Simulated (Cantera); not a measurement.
What does this Cantera script print?

```python
import numpy as np
import cantera as ct

gas = ct.Solution("gri30.yaml")
gas.TPX = 450, 1000000, {'C2H6': 1, 'O2': 2.69, 'N2': 25.8}
inlet = ct.Reservoir(gas, clone=True)
gas.equilibrate("HP")  # start burning
reactor = ct.IdealGasConstPressureReactor(gas, energy="on", clone=False)
exhaust = ct.Reservoir(gas, clone=True)
tau = [0.022, 0.011, 0.0058, 0.003, 0.0016, 0.00081, 0.00042, 0.00022, 0.00011, 5.8e-05][0]
for a, b in ((inlet, reactor), (reactor, exhaust)):
    ct.MassFlowController(a, b, mdot=lambda t: reactor.mass / tau)
net = ct.ReactorNet([reactor])
show = ['C2H6', 'O2', 'H2O2', 'CH4', 'O', 'H2O', 'CH2CO']

rows = []
print(f"{'tau/s':>10s}{'T/K':>9s}" + "".join(f"{s:>11s}" for s in show))
for tau in [0.022, 0.011, 0.0058, 0.003, 0.0016, 0.00081, 0.00042, 0.00022, 0.00011, 5.8e-05]:
    net.initial_time = 0.0
    net.advance(30 * tau)
    before = gas.X
    net.advance(40 * tau)
    drift = np.max(np.abs(gas.X - before) / (gas.X + 1e-9))
    rows.append([gas.T, *gas[show].X, drift])
    print(f"{tau:10.3e}{gas.T:9.1f}" + "".join(f"{x:11.3e}" for x in gas[show].X))
```

It prints:

```
     tau/s      T/K       C2H6         O2       H2O2        CH4          O        H2O      CH2CO
 2.200e-02   1389.9  2.118e-04  3.143e-03  1.909e-07  1.761e-03  3.579e-07  7.731e-02  1.393e-04
 1.100e-02   1364.3  3.569e-04  5.085e-03  5.062e-07  1.830e-03  6.659e-07  7.701e-02  2.020e-04
 5.800e-03   1312.1  7.161e-04  9.184e-03  2.606e-06  1.875e-03  9.220e-07  7.515e-02  3.413e-04
 3.000e-03    450.0  3.391e-02  9.122e-02 -1.492e-18 -4.366e-18  2.113e-33 -2.611e-16 -2.775e-18
 1.600e-03    450.0  3.391e-02  9.122e-02 -1.955e-21 -5.719e-21  1.267e-35 -3.421e-19 -3.636e-21
 8.100e-04    450.0  3.391e-02  9.122e-02 -1.235e-22 -3.612e-22 -2.699e-36 -2.161e-20 -2.297e-22
 4.200e-04    450.0  3.391e-02  9.122e-02 -7.800e-24 -2.282e-23 -2.183e-37 -1.365e-21 -1.451e-23
 2.200e-04    450.0  3.391e-02  9.122e-02 -4.927e-25 -1.441e-24  1.253e-38 -8.622e-23 -9.163e-25
 1.100e-04    450.0  3.391e-02  9.122e-02 -3.112e-26 -9.105e-26 -1.623e-39 -5.446e-24 -5.788e-26
 5.800e-05    450.0  3.391e-02  9.122e-02 -1.966e-27 -5.751e-27 -2.479e-41 -3.440e-25 -3.656e-27
```

Cantera simulation using GRI-Mech 3.0 (53 species, 325 reactions); the numbers are that mechanism's predictions, not measurements.
